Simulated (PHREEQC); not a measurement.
# Reverse-osmosis reject (model solution)

Model water analysis in mmol/kgw, 25 °C, pH 7.1, pe 2.9: Na 7.64; K 0.371; Ca 23.8; Mg 1.29; Cl 16.3; S(6) 6.18; Alkalinity (meq/kgw) 5.86; Ba 0.0108; Fe(2) 0.421; Mn(2) 0.227.

Cl is adjusted to close the charge balance.
Valence states are taken as typed.

Computed with PHREEQC (ion-association model, wateq4f.dat).

### Question
Give the saturation index SI = log(IAP/K) of Halite (NaCl), Barite (BaSO4), Gypsum (CaSO4:2H2O), Pyrochroite (Mn(OH)2), Nahcolite (NaHCO3), before anything precipitates. Which could form?

### Answer
Halite -5.29; Barite +1.65; Gypsum -0.33; Pyrochroite -5.18; Nahcolite -4.06. Supersaturated: Barite. (pH 7.10.)

A positive SI says that a solid can form, not how fast.
